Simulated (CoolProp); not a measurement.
CF3OCH3 (HFE-143m) along the isotherm -28.15 °C: Z from the reference equation and from simpler models built on Tc = 104.8 °C, pc = 3.645 MPa, ω = 0.289; each cubic takes its own stable root.

Model: reference Helmholtz-energy equation of state, Akasaka 2012, in CoolProp.

```json
[
 {"p (MPa)": "0.391", "phase": "liquid", "reference": "0.01537"},
 {"p (MPa)": "0.781", "phase": "liquid", "reference": "0.03067"},
 {"p (MPa)": "1.17", "phase": "liquid", "reference": "0.04591"},
 {"p (MPa)": "1.56", "phase": "liquid", "reference": "0.06116"},
 {"p (MPa)": "1.95", "phase": "liquid", "reference": "0.07638"},
 {"p (MPa)": "2.34", "phase": "liquid", "reference": "0.09159"},
 {"p (MPa)": "2.73", "phase": "liquid", "reference": "0.1068"},
 {"p (MPa)": "3.12", "phase": "liquid", "reference": "0.1219"}
]
```

How far does each simpler model (van der Waals, Redlich-Kwong, Soave-Redlich-Kwong, Peng-Robinson) lie from the reference over these 8 states: mean and median of the absolute difference, and the worst?


- van der Waals: mean 792.2 %, median 79.4 %, worst +5783.5 % at -28.15 °C and 0.391 MPa
- Redlich-Kwong: mean 23.1 %, median 23.1 %, worst +23.5 % at -28.15 °C and 0.391 MPa
- Soave-Redlich-Kwong: mean 18.5 %, median 18.5 %, worst +18.7 % at -28.15 °C and 0.391 MPa
- Peng-Robinson: mean 4.9 %, median 4.9 %, worst +5.0 % at -28.15 °C and 0.391 MPa

At some of these states van der Waals gives the other phase, because its saturation line lies elsewhere.
